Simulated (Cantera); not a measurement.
An isothermal, constant-pressure homogeneous reactor starts with CH4 : CO2 = 1 : 3.7 (molar parts), at 1375 K and 5.00 bar.

Model: GRI-Mech 3.0 (53 species, 325 reactions), integrated in Cantera.

x: mole fraction; the columns are a selection and need not sum to one.

| t (s) | x CH4 | x CO2 | x OH | x H2O2 | x CO | x C2H | x CH2O |
|---|---|---|---|---|---|---|---|
| 9.00e-5 | 0.213 | 0.787 | 1.85e-11 | <1e-12 | 5.15e-8 | <1e-12 | 1.76e-10 |
| 0.000251 | 0.213 | 0.787 | 1.94e-11 | <1e-12 | 1.49e-7 | <1e-12 | 2.61e-9 |
| 0.000700 | 0.213 | 0.787 | 2.04e-11 | <1e-12 | 4.46e-7 | <1e-12 | 1.72e-8 |
| 0.00195 | 0.213 | 0.787 | 2.19e-11 | <1e-12 | 1.33e-6 | <1e-12 | 6.22e-8 |
| 0.00545 | 0.213 | 0.787 | 2.69e-11 | <1e-12 | 4.20e-6 | <1e-12 | 1.88e-7 |
| 0.0152 | 0.212 | 0.787 | 4.54e-11 | <1e-12 | 1.62e-5 | <1e-12 | 4.62e-7 |
| 0.0424 | 0.211 | 0.787 | 1.20e-10 | <1e-12 | 8.91e-5 | <1e-12 | 7.28e-7 |
| 0.118 | 0.207 | 0.784 | 3.70e-10 | <1e-12 | … | 3.60e-12 | 7.70e-7 |
| 0.330 | 0.196 | 0.774 | 1.06e-9 | <1e-12 | 0.00441 | 1.84e-11 | 7.06e-7 |
| 0.921 | 0.172 | 0.740 | 2.88e-9 | <1e-12 | 0.0235 | 5.25e-11 | 7.93e-7 |
| 2.57 | … | … | … | <1e-12 | … | 1.27e-10 | … |
| 7.17 | 0.0575 | 0.518 | 1.79e-8 | <1e-12 | 0.178 | 2.51e-10 | 3.03e-6 |
| 20.0 | 0.0412 | 0.433 | 2.04e-8 | <1e-12 | 0.266 | 1.81e-10 | 1.31e-6 |

### Question
Complete the blanks.

### Answer

- 0.118, x CO: 0.000641
- 2.57, x CH4: 0.123
- 2.57, x CO2: 0.650
- 2.57, x OH: 7.88e-9
- 2.57, x CO: 0.0831
- 2.57, x CH2O: 1.68e-6
